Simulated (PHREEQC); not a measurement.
Predominance of Ca at 40 °C: total Ca 3e-07 mol/kgw, in an inert sodium salt; pH is set by adding NaOH or an inert acid, and the ionic strength runs from 0.0010 to 0.46 mol/kgw over the map. No CO2 enters from the air. The second axis is log10 of total P in mol/kgw; Ca is present as Ca, under 0.21 atm of O2. Solids allowed: Portlandite, Hydroxyapatite. Others were left out.  Each point names the form that holds most of the Ca.

Model: ion-association model, wateq4f.dat, run in PHREEQC.

Q: At log total P = -1.62, how does the predominant form change with pH (grid from 2 to 12, step 0.83)?

A: Ca+2 at pH 2 to 6.17; CaHPO4 (aq) at pH 7 to 7.83; CaPO4- at pH 8.67 to 12.

Phases and species missing from the database can't appear, and slow reactions may keep a real system off this map. H3PO4, which wateq4f.dat lacks, is added to it with the constant of phreeqc.dat. Constants without temperature data keep their 25 °C values here.
